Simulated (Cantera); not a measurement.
Source: NASA polynomial tables (part measured, part estimated), evaluated in Cantera. Values are per mole of reaction as written; species without (g) are pure solids or liquids, kept so even where they would boil at 1 bar. VO: taken at fixed stoichiometry.

2 V₂O₄ + N₂(g) = 4 VO + 2 NO₂(g)

```
T (K)  ΔH° (kJ)  ΔS° (J/K)  ΔG° (kJ)  log10 K
-----  --------  ---------  --------  -------
700           …          …         …        …
800           …          …         …        …
900           …          …         …        …
1000     1166.7      165.4    1001.3   -52.30
1100          …          …         …        …
```

### Question
Fill in the missing entries.

### Answer

- 700, ΔH° (kJ): 1170.1
- 700, ΔS° (J/K): 169.6
- 700, ΔG° (kJ): 1051.4
- 700, log10 K: -78.46
- 800, ΔH° (kJ): 1168.6
- 800, ΔS° (J/K): 167.6
- 800, ΔG° (kJ): 1034.6
- 800, log10 K: -67.55
- 900, ΔH° (kJ): 1167.5
- 900, ΔS° (J/K): 166.3
- 900, ΔG° (kJ): 1017.9
- 900, log10 K: -59.07
- 1100, ΔH° (kJ): 1166.2
- 1100, ΔS° (J/K): 165.0
- 1100, ΔG° (kJ): 984.8
- 1100, log10 K: -46.76
